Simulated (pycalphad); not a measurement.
**Effect of Si content in Zr-Si**

Source of the numbers: pycalphad with the COST 507 light-alloy database (1999); pressure 1 atm. The data set is of 1999 and partly superseded. Phase fractions are per mole of atoms. Kinetics are ignored, which matters at the lower temperatures.

```csv
alloy,liquidus (°C),first solid,solidus (°C),phases at 647 °C
Zr-17.93Si (wt.%),2249,SI4ZR5,2218,"SI2ZR3 0.66, SI4ZR5 0.34"
Zr-33.67Si (wt.%),[?],[?],[?],[?]
Zr-60.05Si (wt.%),1627,SI2ZR,1361,"SI2ZR 0.51, diamond (Si) 0.49"
```

Question: What belongs in the gaps?

Answer: 
- Zr-33.67Si (wt.%), liquidus (°C): 2127
- Zr-33.67Si (wt.%), first solid: SIZR
- Zr-33.67Si (wt.%), solidus (°C): 1627
- Zr-33.67Si (wt.%), phases at 647 °C: SI2ZR 0.74, SIZR 0.26

Database names, with the compositions (at.%) that they take in these runs: SI4ZR5: Zr 56 Si 44; SI2ZR3: Zr 60 Si 40; SIZR: Zr 50 Si 50; SI2ZR: Si 67 Zr 33.
